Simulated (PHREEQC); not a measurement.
PHREEQC input (ion-association model, wateq4f.dat):

```
SOLUTION 1
  temp 25
  units mmol/kgw
  pH 7 charge
  Cl 18.4
  Cd 7.4
  B 1.7
  Ni 1.8
END
```

Output (species under 1e-10 mol/kgw left out):

```
Initial solution 1.

-----------------------------Solution composition------------------------------

	Elements           Molality       Moles

	B                 1.700e-03   1.700e-03
	Cd                7.400e-03   7.400e-03
	Cl                1.840e-02   1.840e-02
	Ni                1.800e-03   1.800e-03

----------------------------Description of solution----------------------------

                                       pH  =   5.810      Charge balance
                                       pe  =   4.000
                        Activity of water  =   1.000
                 Ionic strength (mol/kgw)  =   2.060e-02
                       Mass of water (kg)  =   1.000e+00
                 Total alkalinity (eq/kg)  =   1.778e-16
                       Temperature (°C)  =  25.00
                  Electrical balance (eq)  =   1.116e-14
 Percent error, 100*(Cat-|An|)/(Cat+|An|)  =   0.00
                               Iterations  =   5
                                  Total H  = 1.110175e+02
                                  Total O  = 5.551132e+01

----------------------------Distribution of species----------------------------

                                               Log       Log       Log    mole V
   Species          Molality    Activity  Molality  Activity     Gamma  cm³/mol

   H+              1.742e-06   1.547e-06    -5.759    -5.810    -0.051      0.00
   OH-             7.474e-09   6.467e-09    -8.126    -8.189    -0.063     (0)
   H2O             5.551e+01   9.996e-01     1.744    -0.000     0.000     18.07
B             1.700e-03
   H3BO3           1.699e-03   1.707e-03    -2.770    -2.768     0.002     (0)
   H2BO3-          7.383e-07   6.349e-07    -6.132    -6.197    -0.065     (0)
Cd            7.400e-03
   Cd+2            4.015e-03   2.292e-03    -2.396    -2.640    -0.243     (0)
   CdCl+           3.233e-03   2.810e-03    -2.490    -2.551    -0.061     (0)
   CdCl2           1.496e-04   1.503e-04    -3.825    -3.823     0.002     (0)
   CdCl3-          1.401e-06   1.218e-06    -5.854    -5.915    -0.061     (0)
   CdOHCl          7.462e-07   7.497e-07    -6.127    -6.125     0.002     (0)
   CdOH+           1.417e-07   1.232e-07    -6.849    -6.909    -0.061     (0)
   Cd2OH+3         4.882e-09   1.383e-09    -8.311    -8.859    -0.548     (0)
Cl            1.840e-02
   Cl-             1.482e-02   1.284e-02    -1.829    -1.892    -0.063     (0)
   CdCl+           3.233e-03   2.810e-03    -2.490    -2.551    -0.061     (0)
   CdCl2           1.496e-04   1.503e-04    -3.825    -3.823     0.002     (0)
   NiCl+           3.729e-05   3.241e-05    -4.428    -4.489    -0.061     (0)
   NiCl2           1.503e-06   1.511e-06    -5.823    -5.821     0.002     (0)
   CdCl3-          1.401e-06   1.218e-06    -5.854    -5.915    -0.061     (0)
   CdOHCl          7.462e-07   7.497e-07    -6.127    -6.125     0.002     (0)
Ni            1.800e-03
   Ni+2            1.761e-03   1.005e-03    -2.754    -2.998    -0.243     (0)
   NiCl+           3.729e-05   3.241e-05    -4.428    -4.489    -0.061     (0)
   NiCl2           1.503e-06   1.511e-06    -5.823    -5.821     0.002     (0)
   NiOH+           1.031e-07   8.965e-08    -6.987    -7.047    -0.061     (0)

------------------------------Saturation indices-------------------------------

  Phase               SI** log IAP   log K(298 K,   1 atm)

  Bunsenite        -3.83      8.62   12.45  NiO
  Cd(BO2)2         -6.39      3.45    9.84  Cd(BO2)2
  Cd(gamma)       -24.23    -10.64   13.59  Cd
  Cd(OH)2          -4.67      8.98   13.65  Cd(OH)2
  Cd(OH)2(a)       -4.75      8.98   13.73  Cd(OH)2
  CdCl2            -5.74     -6.42   -0.68  CdCl2
  CdCl2:2.5H2O     -4.48     -6.42   -1.94  CdCl2:2.5H2O
  CdCl2:H2O        -4.71     -6.42   -1.71  CdCl2:H2O
  CdMetal         -24.13    -10.64   13.49  Cd
  CdOHCl           -2.24      1.28    3.52  CdOHCl
  H2(g)           -19.62    -22.77   -3.15  H2
  H2O(g)           -1.51     -0.00    1.51  H2O
  Monteponite      -4.79      8.98   13.77  CdO
  Ni(OH)2          -2.18      8.62   10.80  Ni(OH)2
  O2(g)           -43.95    -46.84   -2.89  O2

**For a gas, SI = log10(fugacity). Fugacity = pressure * phi / 1 atm.
  For ideal gases, phi = 1.
```

No solid was allowed to form. Rows of some solids may be left out of the saturation table. The pe isn't typed and stays at its default of 4, so the indices of metals, sulfur and redox gases mean little.
